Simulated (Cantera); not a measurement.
Mixture: C₂H₄ : O₂ : N₂ = 1 : 2.31 : 8.68 (molar parts), at 100000 Pa, adiabatic and at constant pressure. Ignition delay is the time to a rise of 400 K.

Detailed kinetics in Cantera: GRI-Mech 3.0 (53 species, 325 reactions). GRI-Mech 3.0 was tuned for natural gas; its chemistry of ethylene as a main component is partial and can be far from experiment.

| quantity | before | after |
|---|---|---|
| delay at 1075 K | 19.6 ms | 12.7 ms |
| delay at 1275 K | 0.135 ms | 0.225 ms |
| delay at 1475 K | 33.4 µs | 71.2 µs |
| delay at 1675 K | 16.0 µs | 35.3 µs |
| apparent activation energy between 1575 and 1775 K | 71 kJ/mol | 69 kJ/mol |

Q: What was changed between the two runs?
A) pressure from 100000 Pa to 44000 Pa
B) pressure from 100000 Pa to 1400000 Pa
C) pressure from 100000 Pa to 510000 Pa
D) pressure from 100000 Pa to 310000 Pa

A: A, pressure from 100000 Pa to 44000 Pa
